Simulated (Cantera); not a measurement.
Feed: 1 mol TiO2, a varied amount of H2, 32 mol N2, at 2.30 bar.

Cantera equilibrium calculation (NASA polynomials, part measured and part estimated; ideal gas, pure solids and liquids). Candidate condensed phases: H2O, Ti, TiN, TiO, TiO2, Ti2O3, Ti3O5, Ti4O7; 27 gas species. Mutual solubility and eutectic melting of coexisting phases are not modelled. TiN: taken at fixed stoichiometry. Condensed phases not in the tables: Magnéli phases beyond Ti4O7. The numbers say what is thermodynamically allowed, not how fast it happens.

What condenses at these points (T in °C, n(H2) in mol): (1700, 1300); (1100, 99); (1400, 130); (1250, 1300); (1625, 180); (1175, 320); (1175, 750); (1700, 180)?


```json
[
 {"T (°C)": "1700", "n(H2) in mol": "1300", "condensed phases": "TiN + Ti2O3", "Ti condensed (%)": "100.0"},
 {"T (°C)": "1100", "n(H2) in mol": "99", "condensed phases": "Ti4O7", "Ti condensed (%)": "100.0"},
 {"T (°C)": "1400", "n(H2) in mol": "130", "condensed phases": "Ti3O5", "Ti condensed (%)": "100.0"},
 {"T (°C)": "1250", "n(H2) in mol": "1300", "condensed phases": "TiN + Ti3O5", "Ti condensed (%)": "100.0"},
 {"T (°C)": "1625", "n(H2) in mol": "180", "condensed phases": "Ti2O3 + Ti3O5", "Ti condensed (%)": "100.0"},
 {"T (°C)": "1175", "n(H2) in mol": "320", "condensed phases": "TiN + Ti3O5", "Ti condensed (%)": "100.0"},
 {"T (°C)": "1175", "n(H2) in mol": "750", "condensed phases": "TiN + Ti3O5", "Ti condensed (%)": "100.0"},
 {"T (°C)": "1700", "n(H2) in mol": "180", "condensed phases": "Ti2O3", "Ti condensed (%)": "100.0"}
]
```
